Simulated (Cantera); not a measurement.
Charge: 1 mol CH4, 0.06 mol CO2, 0.44 mol N2, held at 1027 °C and 0.210 Torr.

These are equilibrium values from Cantera (NASA tables, ideal gas, pure condensed phases), not measurements of a reactor. Candidate condensed phases: C, C6H6, C7H8, C8H18, H2O; 136 gas species. The numbers say what is thermodynamically allowed, not how fast it happens.

Base state: H2 0.781, N2 0.172, CO 0.0469, HCN 7.59e-5, H 5.84e-5 (mole fractions); condensed: C(graphite).

### Question
What changes in the equilibrium state with this change: temperature from 1027 °C to 2450 °C?

### Answer
| species | before | after |
|---|---|---|
| H | 5.84e-5 | 0.767 |
| N2 | 0.172 | 0.0861 |
| H2 | 0.781 | 0.0429 |
| C3 | <1e-9 | 0.0425 |
| CO | 0.0469 | 0.0260 |
| C | <1e-9 | 0.00990 |
| CN | <1e-9 | 0.00988 |
| C2 | <1e-9 | 0.00409 |
| C2H | <1e-9 | 0.00217 |
| C5 | <1e-9 | 0.000309 |
| C(graphite), mol | 0.940 | 0.144 |

### Question
What changes in the equilibrium state with this change: temperature from 1027 °C to 2725 °C?

### Answer
| species | before | after |
|---|---|---|
| H | 5.84e-5 | 0.777 |
| N2 | 0.172 | 0.0781 |
| C | <1e-9 | 0.0540 |
| H2 | 0.781 | 0.00686 |
| C3 | <1e-9 | 0.0306 |
| CN | <1e-9 | 0.0164 |
| C2 | <1e-9 | 0.0102 |
| CO | 0.0469 | 0.0238 |
| C2H | <1e-9 | 0.000761 |
| N | <1e-9 | 0.000230 |
| C5 | <1e-9 | 5.14e-5 |
| C(graphite), mol | 0.940 | 0 |

### Question
What changes in the equilibrium state with this change: temperature from 1027 °C to 400 °C?

### Answer
```tsv
species	before	after
H2	0.781	0.779
N2	0.172	0.174
CO	0.0469	0.0322
H2O	9.35e-8	0.00761
CO2	3.18e-9	0.00384
HCN	7.59e-5	<1e-9
H	5.84e-5	<1e-9
C(graphite), mol	0.940	0.962
```
